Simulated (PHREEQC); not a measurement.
Part of a PHREEQC output (ion-association model, phreeqc.dat) (species under 1e-09 mol/kgw left out):

```
Initial solution 1.

-----------------------------Solution composition------------------------------

	Elements           Molality       Moles

	F                 1.641e-03   1.641e-03
	P                 4.900e-05   4.900e-05
	S(6)              4.500e-05   4.500e-05
	Tma               4.100e-05   4.100e-05

----------------------------Description of solution----------------------------

                                       pH  =   3.089      Charge balance
                                       pe  =   4.000
    Specific Conductance (µS/cm,  25°C)  = 335
                        Density (g/cm³)  =   0.99708
                               Volume (L)  =   1.00298
                        Activity of water  =   1.000
                 Ionic strength (mol/kgw)  =   9.255e-04
                       Mass of water (kg)  =   1.000e+00
                 Total alkalinity (eq/kg)  =  -1.739e-03
                       Temperature (°C)  =  25.00
                  Electrical balance (eq)  =   2.470e-17
 Percent error, 100*(Cat-|An|)/(Cat+|An|)  =   0.00
                               Iterations  =   8
                                  Total H  = 1.110143e+02
                                  Total O  = 5.550659e+01

----------------------------Distribution of species----------------------------

                                               Log       Log       Log    mole V
   Species          Molality    Activity  Molality  Activity     Gamma  cm³/mol

   H+              8.425e-04   8.153e-04    -3.074    -3.089    -0.014      0.00
   H2O             5.551e+01   1.000e+00     1.744    -0.000     0.000     18.07
F             1.641e-03
   HF              8.858e-04   8.860e-04    -3.053    -3.053     0.000     12.50
   F-              7.501e-04   7.246e-04    -3.125    -3.140    -0.015     -1.32
   HF2-            2.550e-06   2.463e-06    -5.594    -5.608    -0.015     22.06
P             4.900e-05
   H2PO4-          4.390e-05   4.244e-05    -4.358    -4.372    -0.015     33.21
   H3PO4           5.093e-06   5.095e-06    -5.293    -5.293     0.000     47.41
   HPO4-2          3.703e-09   3.232e-09    -8.431    -8.491    -0.059      6.71
S(6)          4.500e-05
   SO4-2           4.199e-05   3.665e-05    -4.377    -4.436    -0.059     14.51
   HSO4-           3.007e-06   2.905e-06    -5.522    -5.537    -0.015     40.28
Tma           4.100e-05
   Tma+            4.100e-05   3.962e-05    -4.387    -4.402    -0.015     (0)

------------------------------Saturation indices-------------------------------

  Phase               SI** log IAP   log K(298 K,   1 atm)

  H2(g)           -14.23    -17.33   -3.10  H2
  H2O(g)           -1.50     -0.00    1.50  H2O
  O2(g)           -54.83    -57.73   -2.89  O2

**For a gas, SI = log10(fugacity). Fugacity = pressure * phi / 1 atm.
  For ideal gases, phi = 1.
```

Problem. What share of the F does its main species hold, and what mean charge does dissolved F carry?

Solution. HF holds 54 % of the F; over all its species the charge per F is -0.46.

Precipitation was switched off in this run. (CH3)4N+ isn't in the database: it is added as a free cation with an ion size of 4 Å. Rows of some solids may be left out of the saturation table. The pe isn't typed and stays at its default of 4, so the indices of metals, sulfur and redox gases mean little. The printed conductance leaves out ions that have no diffusion coefficient in the database.
